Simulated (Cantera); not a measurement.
Cantera run, input and output.

```python
import numpy as np
import cantera as ct

gas = ct.Solution("gri30.yaml")
gas.TPX = 1173, 1000000, {'C2H4': 0.006, 'O2': 0.0067, 'N2': 1}
inlet = ct.Reservoir(gas, clone=True)

reactor = ct.IdealGasConstPressureReactor(gas, energy="off", clone=False)
exhaust = ct.Reservoir(gas, clone=True)
tau = [0.53, 0.24, 0.1, 0.046, 0.021, 0.0092, 0.0041, 0.0018, 0.00081, 0.00036, 0.00016][0]
for a, b in ((inlet, reactor), (reactor, exhaust)):
    ct.MassFlowController(a, b, mdot=lambda t: reactor.mass / tau)
net = ct.ReactorNet([reactor])
show = ['C2H4', 'O2', 'CH2CO', 'CH2O', 'H2O']

rows = []
print(f"{'tau/s':>10s}{'T/K':>9s}" + "".join(f"{s:>11s}" for s in show))
for tau in [0.53, 0.24, 0.1, 0.046, 0.021, 0.0092, 0.0041, 0.0018, 0.00081, 0.00036, 0.00016]:
    net.initial_time = 0.0
    net.advance(30 * tau)
    before = gas.X
    net.advance(40 * tau)
    drift = np.max(np.abs(gas.X - before) / (gas.X + 1e-9))
    rows.append([gas.T, *gas[show].X, drift])
    print(f"{tau:10.3e}{gas.T:9.1f}" + "".join(f"{x:11.3e}" for x in gas[show].X))
```

Result:

```
     tau/s      T/K       C2H4         O2      CH2CO       CH2O        H2O
 5.300e-01   1173.0  9.924e-04  2.838e-04  6.127e-05  1.339e-05  3.428e-03
 2.400e-01   1173.0  1.174e-03  4.182e-04  7.956e-05  2.026e-05  3.501e-03
 1.000e-01   1173.0  1.423e-03  6.418e-04  1.058e-04  3.175e-05  3.534e-03
 4.600e-02   1173.0  1.687e-03  9.279e-04  1.361e-04  4.643e-05  3.499e-03
 2.100e-02   1173.0  1.996e-03  1.316e-03  1.742e-04  6.611e-05  3.378e-03
 9.200e-03   1173.0  2.367e-03  1.836e-03  2.214e-04  9.178e-05  3.143e-03
 4.100e-03   1173.0  2.778e-03  2.452e-03  2.706e-04  1.203e-04  2.801e-03
 1.800e-03   1173.0  3.248e-03  3.170e-03  3.149e-04  1.498e-04  2.348e-03
 8.100e-04   1173.0  3.754e-03  3.929e-03  3.393e-04  1.739e-04  1.831e-03
 3.600e-04   1173.0  4.307e-03  4.717e-03  3.290e-04  1.863e-04  1.269e-03
 1.600e-04   1173.0  4.865e-03  5.452e-03  2.710e-04  1.755e-04  7.401e-04
```

Cantera simulation using GRI-Mech 3.0 (53 species, 325 reactions); the numbers are that mechanism's predictions, not measurements. GRI-Mech 3.0 was tuned for natural gas; its chemistry of ethylene as a main component is partial and can be far from experiment.
